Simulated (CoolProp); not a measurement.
A single-stage vapour-compression cycle with the fluid: evaporating at 249.15 K (dew point), condensing at 312.15 K (bubble point), superheat 8 K, subcooling 8 K, compressor efficiency 0.7, no pressure losses. The same conditions are run with several fluids, on thermodynamics alone (safety and materials aside).

The numbers come from the reference Helmholtz-energy equation of state of each fluid (sulfur dioxide: Gao 2016; cis-2-butene: Lemmon 2005; R407C: Lemmon 2003; isopentane: Lemmon 2006; isobutane: Bücker 2006; n-butane: Bücker 2006) in CoolProp. Blends and air are pseudo-pure fits.

```json
[
 {"fluid": "sulfur dioxide", "cooling COP": "2.20", "pressure ratio": "11.8", "discharge temperature (K)": "486.9", "refrigerating effect (kJ/kg)": "331", "volumetric capacity (kJ/m³)": "524"},
 {"fluid": "cis-2-butene", "cooling COP": "2.33", "pressure ratio": "10.7", "discharge temperature (K)": "358.4", "refrigerating effect (kJ/kg)": "331", "volumetric capacity (kJ/m³)": "271"},
 {"fluid": "R407C", "cooling COP": "1.89", "pressure ratio": "9.42", "discharge temperature (K)": "370.2", "refrigerating effect (kJ/kg)": "158", "volumetric capacity (kJ/m³)": "1210"},
 {"fluid": "isopentane", "cooling COP": "2.29", "pressure ratio": "13.5", "discharge temperature (K)": "333.1", "refrigerating effect (kJ/kg)": "272", "volumetric capacity (kJ/m³)": "101"},
 {"fluid": "isobutane", "cooling COP": "2.22", "pressure ratio": "8.47", "discharge temperature (K)": "335.4", "refrigerating effect (kJ/kg)": "260", "volumetric capacity (kJ/m³)": "444"},
 {"fluid": "n-butane", "cooling COP": "2.27", "pressure ratio": "9.78", "discharge temperature (K)": "338.2", "refrigerating effect (kJ/kg)": "289", "volumetric capacity (kJ/m³)": "302"}
]
```
